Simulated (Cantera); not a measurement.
Input: 1 mol SiC, 0.055 mol O2, a varied amount of H2, equilibrated at 1 atm.

Method: chemical equilibrium by Gibbs-energy minimisation in Cantera with the NASA 1993 tables (ideal gas, pure condensed phases). Candidate condensed phases: C, C6H6, C7H8, C8H18, H2O, Si, SiC, SiO2; 123 gas species. Mutual solubility and eutectic melting of coexisting phases are not modelled. The tables hold silica as quartz up to 1696 K and as liquid above; real silica turns to tridymite and cristobalite and melts near 1996 K. Equilibrium is a limit: real reactors are often held back by kinetics, nucleation or transport.

Stable condensed phases, one row left out:

```
T in K \ n(H2) in mol
         2.3 6.8  11  16  20  25  29  34  38  43  48
   2248    A   A   A   A   A   A   A   A   A   A   A
   2148    A   A   A   A   A   A   A   A   A   A   A
   2048    A   A   A   A   A   A   A   A   A   A   A
   1948    A   A   A   A   A   A   A   A   A   A   A
   1848    A   A   A   A   A   A   A   A   A   A   A
   1748    B   A   A   A   A   A   A   A   A   A   A
   1648    B   B   B   B   B   A   A   A   A   A   A
   1548    B   B   B   B   B   B   B   B   B   B   B
   1448    C   B   B   B   B   B   B   B   B   B   B
   1348    C   C   B   B   B   B   B   B   B   B   B
   1148    C   B   B   B   B   B   B   B   B   B   B
```

A: SiC; B: SiC + SiO2; C: C + SiC + SiO2.

Task: Give the row for 1248 K.

Result: 2.3: C + SiC + SiO2; 6.8: SiC + SiO2; 11: SiC + SiO2; 16: SiC + SiO2; 20: SiC + SiO2; 25: SiC + SiO2; 29: SiC + SiO2; 34: SiC + SiO2; 38: SiC + SiO2; 43: SiC + SiO2; 48: SiC + SiO2.
